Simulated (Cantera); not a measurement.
An isothermal, constant-pressure homogeneous reactor starts with 0.0652 % C2H6, 2.63 % O2, 97.3 % N2, equivalence ratio 0.087, at 925 K and 1.00 atm.

Computed with Cantera and GRI-Mech 3.0 (53 species, 325 reactions). Below about 1000 K GRI-Mech 3.0 lacks low-temperature oxidation paths.

### Question
Predict: x(C2H6) at 10.0 s; x(O2) at 10.0 s; x(CH2CO) at 10.0 s; x(H2O) at 10.0 s.

### Answer
| Quantity | Value |
|---|---|
| x(C2H6) at 10.0 s | 0.000609 (gas-phase equilibrium <1e-12) |
| x(O2) at 10.0 s | 0.0262 (gas-phase equilibrium 0.0240) |
| x(CH2CO) at 10.0 s | 1.11e-7 (gas-phase equilibrium <1e-12) |
| x(H2O) at 10.0 s | 4.21e-5 (gas-phase equilibrium 0.00196) |
